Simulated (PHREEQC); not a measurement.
Model water analysis in mmol/kgw, 45 °C, pH 7.82:

```csv
constituent,mmol/kgw
Na,136
K,3.32
Ca,3.06
Mg,27.9
Cl,179
S(6),8.29
Alkalinity (meq/kgw),0.0162
Sr,0.525
```

Valence states are taken as typed.

Equilibrium calculation in PHREEQC: Pitzer model, pitzer.dat.

This is a speciation only: nothing precipitates in the calculation.

Q: Order these C species by the share of C that they hold, largest first: MgCO3, HCO3-, CO3-2, CO2.

A: HCO3- (94 %), MgCO3 (2.5 %), CO2 (1.9 %), CO3-2 (1.6 %)

The pH is 7.82 and the ionic strength 0.239 mol/kgw. The solution is supersaturated, for example in Celestite, so a real one may precipitate; this is no full list. Complexes and solids missing from the database can't appear. Away from 25 °C the constants follow the database's enthalpies or fits; those with neither stay at their 25 °C values.
